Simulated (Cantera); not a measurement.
A Cantera script and what it prints.

```python
import numpy as np
import cantera as ct

gas_names = """
    C CCL CCLF3 CCL2 CCL2F2 CCL3 CCL3F CCL4 CF CF2 CF3 CF4 CH CHCL CHCLF2 CHCL2F CHCL3 CHF3 CH2 CH2CLF
    CH2CL2 CH2F2 CH3 CH3CL CH3F CH4 C2 C2CL2 C2CL4 C2CL6 C2F2 C2F4 C2H C2HCL C2HF C2H2,acetylene
    C2H2,vinylidene C2H3,vinyl C2H4 C2H5 C2H6 C3 C3H3,propargyl C3H4,allene C3H4,propyne C3H4,cyclo-
    C3H5,allyl C3H6,propylene C3H6,cyclo- C3H7,n-propyl C3H7,i-propyl C3H8 C4 C4H2 C4H4,1,3-cyclo-
    C4H6,butadiene C4H6,2-butyne C4H6,cyclo- C4H8,1-butene C4H8,cis2-buten C4H8,tr2-butene
    C4H8,isobutene C4H8,cyclo- C4H9,n-butyl C4H9,i-butyl C4H9,s-butyl C4H9,t-butyl C4H10,isobutane
    C4H10,n-butane C5 C5H6,1,3cyclo- C5H8,cyclo- C5H10,1-pentene C5H10,cyclo- C5H11,pentyl
    C5H11,t-pentyl C5H12,n-pentane C5H12,i-pentane CH3C(CH3)2CH3 C6H2 C6H5,phenyl C6H6 C6H10,cyclo-
    C6H12,1-hexene C6H12,cyclo- C6H13,n-hexyl C7H7,benzyl C7H8 C7H14,1-heptene C7H15,n-heptyl
    C7H16,n-heptane C8H8,styrene C8H10,ethylbenz C8H16,1-octene C8H17,n-octyl C8H18,isooctane
    C8H18,n-octane C9H19,n-nonyl C10H8,naphthale C10H21,n-decyl C12H9,o-bipheny C12H10,bipheny CL CLF
    CLF3 CL2 F F2 H HCL HF H2 H2F2 H3F3 H4F4 H5F5 H6F6 H7F7
""".split()
cond_names = """
    C(gr) C6H6(L) C7H8(L) C8H18(L),n-octa
""".split()


def load(file, names, dense=False):
    # The tables refer to 1 bar. Condensed volumes are neglected.
    table = {s.name: s for s in ct.Species.list_from_file(file)}
    out = []
    for n in names:
        d = dict(table[n].input_data)
        d["thermo"] = dict(d["thermo"], **{"reference-pressure": 1e5})
        if dense:
            d["equation-of-state"] = {"model": "constant-volume", "density": "1e6 g/cm^3"}
        out.append(ct.Species.from_dict(d))
    return out


gas = ct.Solution(thermo="ideal-gas", species=load("nasa_gas.yaml", gas_names))
cond = {s.name: ct.Solution(thermo="fixed-stoichiometry", species=[s], name=s.name)
        for s in load("nasa_condensed.yaml", cond_names, dense=True)}
atoms = {
    'CCl4': {'C': 1, 'CL': 4},
    'F2': {'F': 2},
    'H2': {'H': 2},
}
top_T = {'C(gr)': 4500}  # K; cautious upper limits of use, not melting points


def equilibrate(T, P, feed):
    n = {}
    for name, mol in feed.items():
        for a, k in atoms[name].items():
            n[a] = n.get(a, 0.0) + k * mol
    gas.TPX = T, P, n
    mass = sum(n.values()) * gas.mean_molecular_weight
    gas.equilibrate("TP")
    valid = [c for c in cond.values() if c.min_temp <= T <= top_T.get(c.name, c.max_temp)]
    mix = ct.Mixture([(gas, mass / gas.mean_molecular_weight)] + [(c, 0.0) for c in valid])
    mix.T, mix.P = T, P
    mix.equilibrate("TP", solver="vcs", rtol=1e-11, max_steps=5000)
    return mix


results = []
feed = {'CCl4': 1, 'F2': 0.039, 'H2': 0.47}  # mol
P = 13332.2  # Pa
for T in [848, 898, 948, 998, 1048, 1098, 1148, 1198, 1248, 1298, 1348, 1398, 1448, 1498]:
    mix = equilibrate(T, P, feed)
    results.append((T, P, feed, dict(zip(mix.species_names, mix.species_moles))))
    x = sorted(zip(gas.X, gas.species_names), reverse=True)
    print(f"T = {T:g} K  P = {P:g} Pa  gas = {mix.phase_moles(0):.4g} mol")
    print("   x: " + "  ".join(f"{s} {v:.3e}" for v, s in x if v > 1e-06))
    print("   condensed (mol): " + ("  ".join(f"{mix.phase(i).name} {mix.phase_moles(i):.4g}"
          for i in range(1, mix.n_phases) if mix.phase_moles(i) > 1e-12) or "none"))
```

Output:

```
T = 848 K  P = 13332.2 Pa  gas = 2.485 mol
   x: CL2 6.119e-01  HCL 3.708e-01  HF 7.521e-03  CF4 4.127e-03  CCL4 2.380e-03  CCLF3 1.579e-03  CCL2F2 9.738e-04  CCL3F 6.765e-04  CL 5.740e-05
   condensed (mol): C(gr) 0.9758
T = 898 K  P = 13332.2 Pa  gas = 2.491 mol
   x: CL2 6.151e-01  HCL 3.664e-01  HF 1.092e-02  CF4 3.591e-03  CCLF3 1.354e-03  CCL4 1.178e-03  CCL2F2 7.564e-04  CCL3F 4.527e-04  CL 1.531e-04
   condensed (mol): C(gr) 0.9817
T = 948 K  P = 13332.2 Pa  gas = 2.496 mol
   x: CL2 6.175e-01  HCL 3.618e-01  HF 1.488e-02  CF4 2.900e-03  CCLF3 1.104e-03  CCL4 6.281e-04  CCL2F2 5.774e-04  CL 3.683e-04  CCL3F 3.094e-04
   condensed (mol): C(gr) 0.9862
T = 998 K  P = 13332.2 Pa  gas = 2.5 mol
   x: CL2 6.192e-01  HCL 3.569e-01  HF 1.906e-02  CF4 2.135e-03  CCLF3 8.443e-04  CL 8.124e-04  CCL2F2 4.281e-04  CCL4 3.574e-04  CCL3F 2.137e-04
   condensed (mol): C(gr) 0.9901
T = 1048 K  P = 13332.2 Pa  gas = 2.504 mol
   x: CL2 6.203e-01  HCL 3.524e-01  HF 2.298e-02  CL 1.663e-03  CF4 1.405e-03  CCLF3 5.955e-04  CCL2F2 3.044e-04  CCL4 2.147e-04  CCL3F 1.477e-04
   condensed (mol): C(gr) 0.9933
T = 1098 K  P = 13332.2 Pa  gas = 2.509 mol
   x: CL2 6.205e-01  HCL 3.485e-01  HF 2.617e-02  CL 3.189e-03  CF4 8.139e-04  CCLF3 3.831e-04  CCL2F2 2.056e-04  CCL4 1.351e-04  CCL3F 1.013e-04
   condensed (mol): C(gr) 0.9959
T = 1148 K  P = 13332.2 Pa  gas = 2.514 mol
   x: CL2 6.194e-01  HCL 3.456e-01  HF 2.834e-02  CL 5.777e-03  CF4 4.194e-04  CCLF3 2.262e-04  CCL2F2 1.321e-04  CCL4 8.828e-05  CCL3F 6.876e-05
   condensed (mol): C(gr) 0.9976
T = 1198 K  P = 13332.2 Pa  gas = 2.52 mol
   x: CL2 6.166e-01  HCL 3.434e-01  HF 2.956e-02  CL 9.953e-03  CF4 2.001e-04  CCLF3 1.263e-04  CCL2F2 8.232e-05  CCL4 5.954e-05  CCL3F 4.651e-05
   condensed (mol): C(gr) 0.9987
T = 1248 K  P = 13332.2 Pa  gas = 2.529 mol
   x: CL2 6.116e-01  HCL 3.416e-01  HF 3.013e-02  CL 1.639e-02  CF4 9.299e-05  CCLF3 6.916e-05  CCL2F2 5.088e-05  CCL4 4.120e-05  CCL3F 3.163e-05
   condensed (mol): C(gr) 0.9993
T = 1298 K  P = 13332.2 Pa  gas = 2.542 mol
   x: CL2 6.040e-01  HCL 3.395e-01  HF 3.032e-02  CL 2.594e-02  CF4 4.359e-05  CCLF3 3.812e-05  CCL2F2 3.169e-05  CCL4 2.907e-05  CCL3F 2.174e-05
   condensed (mol): C(gr) 0.9996
T = 1348 K  P = 13332.2 Pa  gas = 2.559 mol
   x: CL2 5.931e-01  HCL 3.370e-01  CL 3.955e-02  HF 3.027e-02  CCLF3 2.137e-05  CF4 2.093e-05  CCL4 2.080e-05  CCL2F2 1.999e-05  CCL3F 1.510e-05  CLF 1.196e-06  CCL3 1.070e-06
   condensed (mol): C(gr) 0.9997
T = 1398 K  P = 13332.2 Pa  gas = 2.584 mol
   x: CL2 5.779e-01  HCL 3.337e-01  CL 5.828e-02  HF 3.007e-02  CCL4 1.499e-05  CCL2F2 1.276e-05  CCLF3 1.220e-05  CCL3F 1.056e-05  CF4 1.032e-05  CLF 1.772e-06  C2CL2 1.531e-06  CCL3 1.341e-06
   condensed (mol): C(gr) 0.9998
T = 1448 K  P = 13332.2 Pa  gas = 2.618 mol
   x: CL2 5.577e-01  HCL 3.294e-01  CL 8.316e-02  HF 2.973e-02  CCL4 1.081e-05  CCL2F2 8.203e-06  CCL3F 7.404e-06  CCLF3 7.055e-06  CF4 5.201e-06  C2CL2 2.784e-06  CLF 2.524e-06  CCL3 1.628e-06
   condensed (mol): C(gr) 0.9999
T = 1498 K  P = 13332.2 Pa  gas = 2.662 mol
   x: CL2 5.318e-01  HCL 3.238e-01  CL 1.151e-01  HF 2.926e-02  CCL4 7.751e-06  CCL2F2 5.276e-06  CCL3F 5.166e-06  C2CL2 4.793e-06  CCLF3 4.111e-06  CLF 3.459e-06  CF4 2.664e-06  CCL3 1.909e-06
   condensed (mol): C(gr) 0.9999
```

Equilibrium computed with Cantera from the NASA thermochemical tables; the gas is ideal and each condensed phase is pure. Condensed phases not in the tables: fluorocarbon polymer. Gases not in the tables: C2F6 and larger saturated fluorocarbons, chlorinated aromatics.
